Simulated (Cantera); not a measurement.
A freely propagating, adiabatic, planar premixed flame of C2H4 : O2 : N2 = 1 : 2.73 : 9.82 (molar parts), equivalence ratio 1.1, unburnt at 525 K and 1.01 bar; mixture-averaged transport, grid criteria slope 0.08 and curve 0.16, no radiation.

Model: GRI-Mech 3.0 (53 species, 325 reactions), integrated in Cantera. GRI-Mech 3.0 was tuned for natural gas; its chemistry of ethylene as a main component is partial and can be far from experiment. Burning velocities carry a grid error of a few per cent, more on coarse grids.

How do the results move with these cheaper or finer settings: unity-Lewis-number transport; multicomponent transport; multicomponent+Soret transport; grid criteria slope 0.5, curve 1; grid criteria slope 0.25, curve 0.5; grid criteria slope 0.03, curve 0.06?


| setting | laminar burning velocity | thermal thickness | peak x(HCN) | peak x(CH3) | grid points |
|---|---|---|---|---|---|
| as above | 229 cm/s | 0.218 mm | 6.59e-6 | 0.00139 | 151 |
| unity-Lewis-number transport | 160 cm/s | 0.240 mm | 5.53e-6 | 0.000977 | 142 |
| multicomponent transport | 229 cm/s | 0.221 mm | 6.61e-6 | 0.00139 | 151 |
| multicomponent+Soret transport | 226 cm/s | 0.219 mm | 6.46e-6 | 0.00136 | 151 |
| grid criteria slope 0.5, curve 1 | 239 cm/s | 0.253 mm | 6.45e-6 | 0.00130 | 49 |
| grid criteria slope 0.25, curve 0.5 | 234 cm/s | 0.228 mm | 6.65e-6 | 0.00138 | 71 |
| grid criteria slope 0.03, curve 0.06 | 227 cm/s | 0.214 mm | 6.58e-6 | 0.00140 | 401 |
The base run took around 20 core-seconds (rough).
Unity Lewis numbers drop preferential diffusion, which matters most where H2 and H carry the flame; Soret adds thermal diffusion.
